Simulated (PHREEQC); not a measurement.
Part of a PHREEQC output (ion-association model, phreeqc.dat) (species under 1e-09 mol/kgw left out):

```
Initial solution 1.

-----------------------------Solution composition------------------------------

	Elements           Molality       Moles

	Cl                4.200e-05   4.200e-05
	Cu(2)             2.300e-01   2.300e-01
	K                 4.200e-05   4.200e-05
	N(5)              4.600e-01   4.600e-01

----------------------------Description of solution----------------------------

                                       pH  =   3.879      Charge balance
                                       pe  =   4.000
    Specific Conductance (µS/cm,  40°C)  = 45552
                        Density (g/cm³)  =   1.02623
                               Volume (L)  =   1.01648
                        Activity of water  =   0.988
                 Ionic strength (mol/kgw)  =   6.899e-01
                       Mass of water (kg)  =   1.000e+00
                 Total alkalinity (eq/kg)  =   1.429e-16
                       Temperature (°C)  =  40.00
                  Electrical balance (eq)  =   7.405e-15
 Percent error, 100*(Cat-|An|)/(Cat+|An|)  =   0.00
                               Iterations  =   8
                                  Total H  = 1.110128e+02
                                  Total O  = 5.688639e+01

----------------------------Distribution of species----------------------------

                                               Log       Log       Log    mole V
   Species          Molality    Activity  Molality  Activity     Gamma  cm³/mol

   H+              1.764e-04   1.322e-04    -3.754    -3.879    -0.125      0.00
   H2O             5.551e+01   9.883e-01     1.744    -0.005     0.000     18.16
Cl            4.200e-05
   Cl-             3.295e-05   2.049e-05    -4.482    -4.688    -0.206     19.09
   CuCl+           9.053e-06   5.616e-06    -5.043    -5.251    -0.207     -1.02
Cu(2)         2.300e-01
   Cu+2            2.298e-01   5.059e-02    -0.639    -1.296    -0.657    -25.36
   Cu2(OH)2+2      8.509e-05   2.586e-05    -4.070    -4.587    -0.517     (0)
   CuCl+           9.053e-06   5.616e-06    -5.043    -5.251    -0.207     -1.02
   CuOH+           6.098e-06   3.783e-06    -5.215    -5.422    -0.207     (0)
   Cu(OH)2         5.042e-08   5.910e-08    -7.297    -7.228     0.069     (0)
K             4.200e-05
   K+              4.200e-05   2.581e-05    -4.377    -4.588    -0.212     10.06
N(5)          4.600e-01
   NO3-            4.600e-01   2.656e-01    -0.337    -0.576    -0.239     31.44

------------------------------Saturation indices-------------------------------

  Phase               SI** log IAP   log K(313 K,   1 atm)

  H2(g)           -15.84    -18.97   -3.13  H2
  H2O(g)           -1.14     -0.01    1.14  H2O
  O2(g)           -46.86    -49.84   -2.98  O2
  Sylvite         -10.25     -9.28    0.97  KCl

**For a gas, SI = log10(fugacity). Fugacity = pressure * phi / 1 atm.
  For ideal gases, phi = 1.
```

Q: What share of the Cl does its main species hold, and what mean charge does dissolved Cl carry?

A: Cl- holds 78 % of the Cl; over all its species the charge per Cl is -0.57.

This is a speciation only: nothing precipitates in the calculation. Complexes and solids missing from the database can't appear. Away from 25 °C the constants follow the database's enthalpies or fits; those with neither stay at their 25 °C values. Rows of some solids may be left out of the saturation table. The pe isn't typed and stays at its default of 4, so the indices of metals, sulfur and redox gases mean little. Solids whose constants lack an enthalpy keep their 25 °C log K in the table.
